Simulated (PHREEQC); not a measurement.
PHREEQC input (ion-association model, phreeqc.dat):

```
SOLUTION 1
  temp 73
  units mol/kgw
  pH 7 charge
  Na 0.039
  Cl 0.0105
  Ba 0.0025
  Li 0.0055
END
```

Output (species under 1e-10 mol/kgw left out):

```
Initial solution 1.

-----------------------------Solution composition------------------------------

	Elements           Molality       Moles

	Ba                2.500e-03   2.500e-03
	Cl                1.050e-02   1.050e-02
	Li                5.500e-03   5.500e-03
	Na                3.900e-02   3.900e-02

----------------------------Description of solution----------------------------

                                       pH  =  11.219      Charge balance
                                       pe  =   4.000
    Specific Conductance (µS/cm,  73°C)  = 21554
                        Density (g/cm³)  =   0.97828
                               Volume (L)  =   1.02457
                        Activity of water  =   0.998
                 Ionic strength (mol/kgw)  =   5.199e-02
                       Mass of water (kg)  =   1.000e+00
                 Total alkalinity (eq/kg)  =   3.900e-02
                       Temperature (°C)  =  73.00
                  Electrical balance (eq)  =  -9.558e-11
 Percent error, 100*(Cat-|An|)/(Cat+|An|)  =  -0.00
                               Iterations  =   8
                                  Total H  = 1.110514e+02
                                  Total O  = 5.554522e+01

----------------------------Distribution of species----------------------------

                                               Log       Log       Log    mole V
   Species          Molality    Activity  Molality  Activity     Gamma  cm³/mol

   OH-             3.899e-02   3.090e-02    -1.409    -1.510    -0.101     -4.00
   H2O             5.551e+01   9.984e-01     1.744    -0.001     0.000     18.46
Ba            2.500e-03
   Ba+2            2.493e-03   1.029e-03    -2.603    -2.987    -0.384    -10.62
   BaOH+           7.143e-06   5.772e-06    -5.146    -5.239    -0.093     (0)
Cl            1.050e-02
   Cl-             1.050e-02   8.354e-03    -1.979    -2.078    -0.099     17.94
Li            5.500e-03
   Li+             5.500e-03   4.494e-03    -2.260    -2.347    -0.088     -2.19
Na            3.900e-02
   Na+             3.900e-02   3.146e-02    -1.409    -1.502    -0.093      0.24

------------------------------Saturation indices-------------------------------

  Phase               SI** log IAP   log K(346 K,   1 atm)

  H2(g)           -30.63    -33.77   -3.13  H2
  H2O(g)           -0.46     -0.00    0.46  H2O
  Halite           -5.18     -3.58    1.60  NaCl
  O2(g)            -8.41    -11.50   -3.09  O2

**For a gas, SI = log10(fugacity). Fugacity = pressure * phi / 1 atm.
  For ideal gases, phi = 1.
```

No solid was allowed to form. Species that the database lacks are ignored. At this temperature some constants are extrapolated from 25 °C, and those without enthalpy data are left unchanged. Rows of some solids may be left out of the saturation table. The pe isn't typed and stays at its default of 4, so the indices of metals, sulfur and redox gases mean little. Solids whose constants lack an enthalpy keep their 25 °C log K in the table.
